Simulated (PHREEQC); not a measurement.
2.6 g of hydrous ferric oxide (600 m²/g; 0.2 weak and 0.005 strong sites per Fe, Dzombak-Morel constants, diffuse double layer) in 1 kg of water with 0.05 mol/kgw of an inert sodium salt and 2.3e-05 mol/kgw CdCl2, at 25 °C; the pH is set by adding NaOH or the inert anion's acid. Oxygen alone is held at its pressure in air (log pO2 = -0.68). CO2 from the air is kept out. No solid was allowed to form.

Base run: PHREEQC, ion-association model, wateq4f.dat. Each further column changes one thing. The table gives surface charge σ (C/m²).

```csv
pH,base,background salt from 0.05 to 0.005 mol/kgw,oxide from 2.6 to 13 g/kgw
4,0.296,0.196,0.303
4.67,0.220,0.123,0.227
5.33,0.147,0.072,0.151
6,0.090,0.039,0.091
6.67,0.049,0.019,0.050
7.33,0.022,0.008,0.022
8,0.003,0.001,0.003
8.67,-0.015,-0.005,-0.015
9.33,-0.039,-0.015,-0.039
10,-0.074,-0.031,-0.075
10.67,-0.126,-0.061,-0.129
11.33,-0.196,-0.115,-0.202
12,-0.281,-0.219,-0.288
```
